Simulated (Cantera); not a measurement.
What does this Cantera script print?

```python
import numpy as np
import cantera as ct

gas_names = """
    HCL N NH3
""".split()
cond_names = """
    TiN(s) TiN(L) TiCL2(s) NH4CL(a) NH4CL(b) TiCL3(s) Ti(a) Ti(b) Ti(L)
""".split()


# ... load() reads the species with a 1 bar reference pressure and builds the phases ...
species = {s.name: s for s in load("nasa_gas.yaml", gas_names) + load("nasa_condensed.yaml", cond_names)}
# Each term lists the table entries of one substance; the one whose range holds T is used.
reactions = {
    '3 TiN + 8 HCl(g) = 3 TiCl2 + N(g) + 2 NH4Cl':
        [(-3, ['TiN(s)', 'TiN(L)']), (-8, ['HCL']), (3, ['TiCL2(s)']), (1, ['N']), (2, ['NH4CL(a)', 'NH4CL(b)'])],
    'TiCl3 + NH3(g) = 3 HCl(g) + Ti + N(g)':
        [(-1, ['TiCL3(s)']), (-1, ['NH3']), (3, ['HCL']), (1, ['Ti(a)', 'Ti(b)', 'Ti(L)']), (1, ['N'])],
}


def pick(names, T):
    return next(species[n] for n in names if species[n].thermo.min_temp <= T <= species[n].thermo.max_temp)


results = []
for label, terms in reactions.items():
    print(label)
    print("     T/K   dH/kJ  dS/(J/K)   dG/kJ   log10 K")
    for T in [375, 475, 575, 675, 775]:
        used = [(nu, pick(names, T)) for nu, names in terms]
        dH = sum(nu * s.thermo.h(T) for nu, s in used) / 1e6
        dS = sum(nu * s.thermo.s(T) for nu, s in used) / 1e3
        dG = dH - T * dS / 1e3
        logK = -dG * 1e6 / (ct.gas_constant * T * np.log(10))
        results.append((label, T, dH, dS, dG, logK, [s.name for _, s in used]))
        print(f"{T:8g} {dH:8.1f} {dS:8.1f} {dG:8.1f} {logK:8.2f}")
```

It prints:

```
3 TiN + 8 HCl(g) = 3 TiCl2 + N(g) + 2 NH4Cl
     T/K   dH/kJ  dS/(J/K)   dG/kJ   log10 K
     375     53.7   -965.4    415.7   -57.91
     475     69.7   -928.9    510.9   -56.19
     575     75.7   -917.5    603.3   -54.80
     675     83.9   -904.4    694.4   -53.73
     775     94.3   -890.1    784.1   -52.85
TiCl3 + NH3(g) = 3 HCl(g) + Ti + N(g)
     T/K   dH/kJ  dS/(J/K)   dG/kJ   log10 K
     375    963.4    412.1    808.9  -112.67
     475    963.0    411.2    767.7   -84.42
     575    962.3    409.9    726.6   -66.01
     675    961.3    408.3    685.7   -53.06
     775    960.1    406.6    645.0   -43.47
```

Standard-state values (1 bar) from the NASA 1993 polynomials, evaluated with Cantera. TiN: taken at fixed stoichiometry. Condensed species are held in their standard states even where they would react or evaporate.
